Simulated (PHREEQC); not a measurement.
**Geothermal or formation water: an equilibrium model**

A made-up water analysis in mg/L, 80 °C, pH 6.78, pe -0.8: Na 5550; K 1220; Ca 4.31; Mg 1570; Cl 12600; S(6) as SO4 2510; Alkalinity as HCO3 10.7; Li 1.05; Sr 307; N(-3) as NH4 32.5.

Cl is adjusted to close the charge balance.
Valence states are taken as typed.

Computed with PHREEQC (ion-association model, phreeqc.dat).

No solid was allowed to form.

Task: What ionic strength does the model give?

Result: ionic strength 0.451 mol/kgw.

Task: In which forms is Sr present?

Result: Sr+2 90 %, SrSO4 9.7 % of the Sr.

The solution is supersaturated, for example in Celestite, so a real one may precipitate; this is no full list. Complexes and solids missing from the database can't appear. At this temperature some constants are extrapolated from 25 °C, and those without enthalpy data are left unchanged.
